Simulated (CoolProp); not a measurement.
A single-stage vapour-compression cycle with the fluid: evaporating at 247.15 K (dew point), condensing at 290.15 K (bubble point), superheat 10 K, subcooling 5 K, compressor efficiency 0.6, no pressure losses. The same conditions are run with several fluids, on thermodynamics alone (safety and materials aside).

Values from CoolProp's reference Helmholtz-energy equation of state of each fluid (R1123: Akasaka 2020; n-perfluorobutane: Gao 2022; dimethyl ether: Wu 2011; propylene: Lemmon 2013; hydrogen sulfide: Lemmon 2006; ethane: Bücker 2006).

```tsv
fluid	cooling COP	pressure ratio	discharge temperature (K)	refrigerating effect (kJ/kg)	volumetric capacity (kJ/m³)
R1123	2.77	3.73	333.1	151	2960
n-perfluorobutane	2.72	5.96	291.3	71.5	279
dimethyl ether	3.03	4.84	350.4	393	839
propylene	2.94	3.82	338.9	337	1730
hydrogen sulfide	2.85	3.73	411.2	435	3240
ethane	2.42	2.94	337.5	274	5530
```
